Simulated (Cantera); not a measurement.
Charge: 1 mol CHF3, 0.16 mol HCl, 11 mol H2, at 673 K and 10.0 Torr.

Cantera equilibrium calculation (NASA polynomials, part measured and part estimated; ideal gas, pure solids and liquids). Candidate condensed phases: C, C6H6, C7H8, C8H18; 118 gas species. Rates play no part.

Base state: H2 0.658, HF 0.247, CH4 0.0822, HCl 0.0132 (mole fractions); condensed: gas only.

What changes in the equilibrium state with this change: temperature from 673 K to 2450 K?


```
species           before    after
----------------  ------  -------
H2                 0.658    0.633
HF                 0.247    0.212
H                  <1e-9    0.138
CH4               0.0822  8.70e-7
HCl               0.0132  0.00979
C2H2 (acetylene)   <1e-9  0.00552
Cl                 <1e-9  0.00152
F                  <1e-9  8.48e-5
C(graphite), mol       0    0.839
```

What changes in the equilibrium state with this change: temperature from 673 K to 1800 K?


| species | before | after |
|---|---|---|
| H2 | 0.658 | 0.757 |
| HF | 0.247 | 0.228 |
| HCl | 0.0132 | 0.0121 |
| CH4 | 0.0822 | 5.88e-6 |
| H | <1e-9 | 0.00270 |
| C2H2 (acetylene) | <1e-9 | 0.000133 |
| Cl | <1e-9 | 3.30e-5 |
| C(graphite), mol | 0 | 0.996 |

What changes in the equilibrium state with this change: H2 from 11 to 0.57 mol?


| species | before | after |
|---|---|---|
| HF | 0.247 | 0.851 |
| CF4 | <1e-9 | 0.0855 |
| HCl | 0.0132 | 0.0636 |
| H2 | 0.658 | <1e-9 |
| CH4 | 0.0822 | <1e-9 |
| C(graphite), mol | 0 | 0.785 |
Condensed phases not in the tables: fluorocarbon polymer. Gases not in the tables: C2F6 and larger saturated fluorocarbons.
